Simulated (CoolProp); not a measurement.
The fluid at 298.15 K and 1.07 MPa (liquid) is heated at constant pressure to 390.7 K. The same conditions are run with several fluids, on thermodynamics alone (safety and materials aside).

Values from CoolProp's reference Helmholtz-energy equation of state of each fluid (p-xylene: Zhou 2012; n-perfluoropentane: Gao 2022; cyclopropane: Polt 1992; R365MFC: Lemmon 2016; n-dodecane: Lemmon 2004). The equations of Platzer and Polt are older, rougher fits.

Q: Rank p-xylene, n-perfluoropentane, cyclopropane, R365MFC, n-dodecane by heat (kJ/kg), highest first.

A: cyclopropane (555), n-dodecane (220), p-xylene (173), n-perfluoropentane (161), R365MFC (137)

```csv
fluid,final phase,final density (kg/m³)
p-xylene,liquid,775
n-perfluoropentane,gas,138
cyclopropane,gas,15.0
R365MFC,liquid,1020
n-dodecane,liquid,678
```
